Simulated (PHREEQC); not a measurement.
PHREEQC input (ion-association model, wateq4f.dat):

```
SOLUTION 1
  temp 25
  units mmol/kgw
  pH 7 charge
  F 0.752
  Si 0.047
  N(-3) 0.094
  S(6) 0.0089
END
```

Output:

```
Initial solution 1.

-----------------------------Solution composition------------------------------

	Elements           Molality       Moles

	F                 7.520e-04   7.520e-04
	N(-3)             9.400e-05   9.400e-05
	S(6)              8.900e-06   8.900e-06
	Si                4.700e-05   4.700e-05

----------------------------Description of solution----------------------------

                                       pH  =   3.407      Charge balance
                                       pe  =   4.000
                        Activity of water  =   1.000
                 Ionic strength (mol/kgw)  =   5.040e-04
                       Mass of water (kg)  =   1.000e+00
                 Total alkalinity (eq/kg)  =  -6.758e-04
                       Temperature (°C)  =  25.00
                  Electrical balance (eq)  =   8.334e-14
 Percent error, 100*(Cat-|An|)/(Cat+|An|)  =   0.00
                               Iterations  =   7
                                  Total H  = 1.110137e+02
                                  Total O  = 5.550644e+01

----------------------------Distribution of species----------------------------

                                               Log       Log       Log    mole V
   Species          Molality    Activity  Molality  Activity     Gamma  cm³/mol

   H+              4.014e-04   3.916e-04    -3.396    -3.407    -0.011      0.00
   OH-             2.623e-11   2.557e-11   -10.581   -10.592    -0.011     (0)
   H2O             5.551e+01   1.000e+00     1.744    -0.000     0.000     18.07
F             7.520e-04
   F-              4.773e-04   4.652e-04    -3.321    -3.332    -0.011     (0)
   HF              2.732e-04   2.732e-04    -3.564    -3.564     0.000     (0)
   HF2-            5.004e-07   4.877e-07    -6.301    -6.312    -0.011     (0)
   H2F2            1.945e-07   1.945e-07    -6.711    -6.711     0.000     (0)
   SiF6-2          1.877e-08   1.695e-08    -7.727    -7.771    -0.044     (0)
H(0)          2.171e-18
   H2              1.085e-18   1.085e-18   -17.964   -17.964     0.000     (0)
N(-3)         9.400e-05
   NH4+            9.399e-05   9.161e-05    -4.027    -4.038    -0.011     (0)
   NH4SO4-         9.391e-09   9.155e-09    -8.027    -8.038    -0.011     (0)
   NH3             1.333e-10   1.333e-10    -9.875    -9.875     0.000     (0)
O(0)          0.000e+00
   O2              0.000e+00   0.000e+00   -56.451   -56.451     0.000     (0)
S(6)          8.900e-06
   SO4-2           8.588e-06   7.757e-06    -5.066    -5.110    -0.044     (0)
   HSO4-           3.029e-07   2.953e-07    -6.519    -6.530    -0.011     (0)
   NH4SO4-         9.391e-09   9.155e-09    -8.027    -8.038    -0.011     (0)
Si            4.700e-05
   H4SiO4          4.698e-05   4.699e-05    -4.328    -4.328     0.000     (0)
   SiF6-2          1.877e-08   1.695e-08    -7.727    -7.771    -0.044     (0)
   H3SiO4-         1.815e-11   1.769e-11   -10.741   -10.752    -0.011     (0)
   H2SiO4-2        3.402e-21   3.074e-21   -20.468   -20.512    -0.044     (0)

------------------------------Saturation indices-------------------------------

  Phase               SI** log IAP   log K(298 K,   1 atm)

  Chalcedony       -0.78     -4.33   -3.55  SiO2
  Cristobalite     -0.74     -4.33   -3.59  SiO2
  H2(g)           -14.81    -17.96   -3.15  H2
  H2O(g)           -1.51     -0.00    1.51  H2O
  NH3(g)          -11.65     -9.88    1.77  NH3
  O2(g)           -53.56    -56.45   -2.89  O2
  Quartz           -0.35     -4.33   -3.98  SiO2
  Silicagel        -1.31     -4.33   -3.02  SiO2
  SiO2(a)          -1.62     -4.33   -2.71  SiO2

**For a gas, SI = log10(fugacity). Fugacity = pressure * phi / 1 atm.
  For ideal gases, phi = 1.
```

Precipitation was switched off in this run. Complexes and solids missing from the database can't appear. SiF6-2 is the database's only silicon fluoride. Rows of some solids may be left out of the saturation table. The pe isn't typed and stays at its default of 4, so the indices of metals, sulfur and redox gases mean little.
